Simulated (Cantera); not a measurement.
A perfectly stirred reactor is fed with 6.25 % C2H6, 25.0 % O2, 68.8 % N2, at 1.01 bar; it is adiabatic with a 650 K inlet, and is followed from long to short residence time, starting on the burning branch (τ in s: 0.045, 0.016, 0.0055, 0.0019, 0.00067, 0.00024, 8.2e-05, 2.9e-05, 1e-05).

Detailed kinetics in Cantera: GRI-Mech 3.0 (53 species, 325 reactions).

One state of this run: T (K) = 2488; x C2H6 = 1.03e-6; x O2 = 0.0391; x NO = 0.00310; x N2O = 3.76e-7; x H2 = 0.00684. x: mole fraction; the columns are a selection and need not sum to one.

### Question
Which value of τ (s) does it belong to?
(A) 0.0019
(B) 2.9e-5
(C) 0.0055
(D) 8.2e-5

### Answer
C, 0.0055
